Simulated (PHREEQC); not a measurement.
Part of a PHREEQC output (ion-association model, wateq4f.dat) (species under 1e-09 mol/kgw left out):

```
Initial solution 1.

-----------------------------Solution composition------------------------------

	Elements           Molality       Moles

	Cl                6.600e-02   6.600e-02
	Cu(2)             3.300e-02   3.300e-02
	Mn(2)             1.400e-03   1.400e-03
	Na                3.200e-02   3.200e-02
	S(6)              1.740e-02   1.740e-02

----------------------------Description of solution----------------------------

                                       pH  =   4.607      Charge balance
                                       pe  =   4.000
                        Activity of water  =   0.998
                 Ionic strength (mol/kgw)  =   1.207e-01
                       Mass of water (kg)  =   1.000e+00
                 Total alkalinity (eq/kg)  =   1.628e-14
                       Temperature (°C)  =  25.00
                  Electrical balance (eq)  =   2.582e-14
 Percent error, 100*(Cat-|An|)/(Cat+|An|)  =   0.00
                               Iterations  =   8
                                  Total H  = 1.110125e+02
                                  Total O  = 5.557586e+01

----------------------------Distribution of species----------------------------

                                               Log       Log       Log    mole V
   Species          Molality    Activity  Molality  Activity     Gamma  cm³/mol

   H+              3.024e-05   2.472e-05    -4.519    -4.607    -0.087      0.00
   H2O             5.551e+01   9.976e-01     1.744    -0.001     0.000     18.07
Cl            6.600e-02
   Cl-             6.422e-02   4.818e-02    -1.192    -1.317    -0.125     (0)
   CuCl+           1.613e-03   1.219e-03    -2.792    -2.914    -0.122     (0)
   MnCl+           1.018e-04   7.849e-05    -3.992    -4.105    -0.113     (0)
   CuCl2           3.067e-05   3.153e-05    -4.513    -4.501     0.012     (0)
   MnCl2           1.605e-06   1.651e-06    -5.794    -5.782     0.012     (0)
   MnCl3-          2.840e-08   2.190e-08    -7.547    -7.659    -0.113     (0)
   CuCl3-          7.133e-09   5.390e-09    -8.147    -8.268    -0.122     (0)
Cu(2)         3.300e-02
   Cu+2            2.476e-02   9.398e-03    -1.606    -2.027    -0.421     (0)
   CuSO4           6.555e-03   6.740e-03    -2.183    -2.171     0.012     (0)
   CuCl+           1.613e-03   1.219e-03    -2.792    -2.914    -0.122     (0)
   CuCl2           3.067e-05   3.153e-05    -4.513    -4.501     0.012     (0)
   Cu2(OH)2+2      1.782e-05   6.293e-06    -4.749    -5.201    -0.452     (0)
   CuOH+           5.018e-06   3.792e-06    -5.299    -5.421    -0.122     (0)
   Cu(OH)2         3.109e-07   3.197e-07    -6.507    -6.495     0.012     (0)
   CuCl3-          7.133e-09   5.390e-09    -8.147    -8.268    -0.122     (0)
Mn(2)         1.400e-03
   Mn+2            1.054e-03   3.999e-04    -2.977    -3.398    -0.421     (0)
   MnSO4           2.429e-04   2.498e-04    -3.614    -3.602     0.012     (0)
   MnCl+           1.018e-04   7.849e-05    -3.992    -4.105    -0.113     (0)
   MnCl2           1.605e-06   1.651e-06    -5.794    -5.782     0.012     (0)
   MnCl3-          2.840e-08   2.190e-08    -7.547    -7.659    -0.113     (0)
Na            3.200e-02
   Na+             3.145e-02   2.427e-02    -1.502    -1.615    -0.113     (0)
   NaSO4-          5.499e-04   4.272e-04    -3.260    -3.369    -0.110     (0)
S(6)          1.740e-02
   SO4-2           1.004e-02   3.513e-03    -1.998    -2.454    -0.456     (0)
   CuSO4           6.555e-03   6.740e-03    -2.183    -2.171     0.012     (0)
   NaSO4-          5.499e-04   4.272e-04    -3.260    -3.369    -0.110     (0)
   MnSO4           2.429e-04   2.498e-04    -3.614    -3.602     0.012     (0)
   HSO4-           1.106e-05   8.443e-06    -4.956    -5.073    -0.117     (0)

------------------------------Saturation indices-------------------------------

  Phase               SI** log IAP   log K(298 K,   1 atm)

  Antlerite         1.60      9.89    8.29  Cu3(OH)4SO4
  Atacamite         1.11      8.45    7.34  Cu2(OH)3Cl
  Birnessite      -20.57     23.03   43.60  MnO2
  Brochantite       1.73     17.07   15.34  Cu4(OH)6SO4
  Chalcanthite     -1.85     -4.49   -2.64  CuSO4:5H2O
  Cu(OH)2          -1.46      7.18    8.64  Cu(OH)2
  CuOCuSO4         -8.83      2.70   11.53  CuO:CuSO4
  CuSO4            -7.49     -4.48    3.01  CuSO4
  H2(g)           -17.21    -20.36   -3.15  H2
  H2O(g)           -1.51     -0.00    1.51  H2O
  Halite           -4.51     -2.93    1.58  NaCl
  Hausmannite     -26.37     34.66   61.03  Mn3O4
  Langite           0.28     17.07   16.79  Cu4(OH)6SO4:H2O
  Manganite       -10.92     14.42   25.34  MnOOH
  Melanothallite   -8.39     -4.66    3.73  CuCl2
  Mirabilite       -4.58     -5.69   -1.11  Na2SO4:10H2O
  MnCl2:4H2O       -8.75     -6.04    2.71  MnCl2:4H2O
  MnSO4            -8.52     -5.85    2.67  MnSO4
  Nsutite         -19.54     23.03   42.56  MnO2
  O2(g)           -48.76    -51.65   -2.89  O2
  Pyrochroite      -9.39      5.81   15.20  Mn(OH)2
  Pyrolusite      -18.35     23.03   41.38  MnO2
  Tenorite         -0.43      7.19    7.62  CuO
  Thenardite       -5.51     -5.68   -0.18  Na2SO4

**For a gas, SI = log10(fugacity). Fugacity = pressure * phi / 1 atm.
  For ideal gases, phi = 1.
```

Question: What share of the Mn does its main species hold, and what mean charge does dissolved Mn carry?

Answer: Mn+2 holds 75 % of the Mn; over all its species the charge per Mn is 1.58.

Precipitation was switched off in this run. Examples of supersaturated solids here: Atacamite, Antlerite. Others may be too. Species that the database lacks are ignored. Rows of some solids may be left out of the saturation table. The pe isn't typed and stays at its default of 4, so the indices of metals, sulfur and redox gases mean little.
